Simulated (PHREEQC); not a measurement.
Model water analysis in mg/kgw, 65 °C, pH 7.61:

| constituent | mg/kgw |
|---|---|
| Na | 1600 |
| K | 407 |
| Ca | 61.7 |
| Mg | 238 |
| Cl | 3440 |
| S(6) as SO4 | 354 |
| Alkalinity as HCO3 | 28.1 |
| Ba | 2.75 |
| Br | 1.35 |
| Sr | 70.1 |

Cl is adjusted to close the charge balance.
Valence states are taken as typed.

The numbers come from PHREEQC with the Pitzer model, pitzer.dat.

The ionic strength comes out as 0.120 mol/kgw. What activity coefficients do Na+, Br-, Sr+2, Mg+2, MgOH+ get?

Na+ 0.76, Br- 0.75, Sr+2 0.31, Mg+2 0.32, MgOH+ 0.86. Single-ion values are on the MacInnes scale.

Precipitation was switched off in this run. Examples of supersaturated solids here: Barite, Celestite. Others may be too. Species that the database lacks are ignored. Away from 25 °C the constants follow the database's enthalpies or fits; those with neither stay at their 25 °C values.
